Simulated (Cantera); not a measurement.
What does this Cantera script print?

```python
import numpy as np
import cantera as ct

gas_names = """
    N
""".split()
cond_names = """
    Cr(cr) Cr(L) CrN(s) Cr2N(s)
""".split()


# ... load() reads the species with a 1 bar reference pressure and builds the phases ...
species = {s.name: s for s in load("nasa_gas.yaml", gas_names) + load("nasa_condensed.yaml", cond_names)}
# Each term lists the table entries of one substance; the one whose range holds T is used.
reactions = {
    'Cr + CrN = Cr2N':
        [(-1, ['Cr(cr)', 'Cr(L)']), (-1, ['CrN(s)']), (1, ['Cr2N(s)'])],
    'N(g) + 2 Cr = Cr2N':
        [(-1, ['N']), (-2, ['Cr(cr)', 'Cr(L)']), (1, ['Cr2N(s)'])],
}


def pick(names, T):
    return next(species[n] for n in names if species[n].thermo.min_temp <= T <= species[n].thermo.max_temp)


results = []
for label, terms in reactions.items():
    print(label)
    print("     T/K   dH/kJ  dS/(J/K)   dG/kJ   log10 K")
    for T in [300, 1250, 1350, 1450, 1550, 1650, 1750, 1850]:
        used = [(nu, pick(names, T)) for nu, names in terms]
        dH = sum(nu * s.thermo.h(T) for nu, s in used) / 1e6
        dS = sum(nu * s.thermo.s(T) for nu, s in used) / 1e3
        dG = dH - T * dS / 1e3
        logK = -dG * 1e6 / (ct.gas_constant * T * np.log(10))
        results.append((label, T, dH, dS, dG, logK, [s.name for _, s in used]))
        print(f"{T:8g} {dH:8.1f} {dS:8.1f} {dG:8.1f} {logK:8.2f}")
```

Result:

```
Cr + CrN = Cr2N
     T/K   dH/kJ  dS/(J/K)   dG/kJ   log10 K
     300     -8.3      4.0     -9.5     1.65
    1250     -5.5      6.1    -13.2     0.55
    1350     -4.9      6.6    -13.8     0.53
    1450     -4.2      7.1    -14.5     0.52
    1550     -3.5      7.5    -15.2     0.51
    1650     -2.9      8.0    -16.0     0.51
    1750     -2.2      8.3    -16.8     0.50
    1850     -1.6      8.7    -17.7     0.50
N(g) + 2 Cr = Cr2N
     T/K   dH/kJ  dS/(J/K)   dG/kJ   log10 K
     300   -598.2   -135.6   -557.5    97.07
    1250   -594.3   -130.8   -430.8    18.00
    1350   -593.9   -130.5   -417.8    16.16
    1450   -593.7   -130.3   -404.7    14.58
    1550   -593.5   -130.2   -391.7    13.20
    1650   -593.6   -130.2   -378.7    11.99
    1750   -593.8   -130.4   -365.7    10.91
    1850   -594.2   -130.6   -352.6     9.96
```

Cantera with NASA thermochemical tables; ideal gases at 1 bar, condensed phases pure. Condensed species are held in their standard states even where they would react or evaporate.
